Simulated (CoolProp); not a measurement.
CHF3 (R23) at 293.15 K and 5.95 MPa flows at 2.3 m/s in a round tube of 1 mm bore and 0.25 µm roughness, fully developed (64/Re and Nu = 3.66 if laminar; Colebrook and Gnielinski if turbulent). Each further row changes one setting.

Computed with CoolProp (reference Helmholtz-energy equation of state, Penoncello 2003).

```tsv
case	Reynolds number	Darcy friction factor	pressure drop (Pa/m)	heat-transfer coefficient (W/(m² K))	mass flow (kg/h)
as stated	29100	0.0243	59100	8850	5.98
velocity 4.6 m/s	58200	0.0211	206000	16000	12.0
diameter 2 mm	58200	0.0207	25200	7870	23.9
```

Viscosity comes from a separate model (Shan 2000). Thermal conductivity comes from a separate model (Shan 2000).
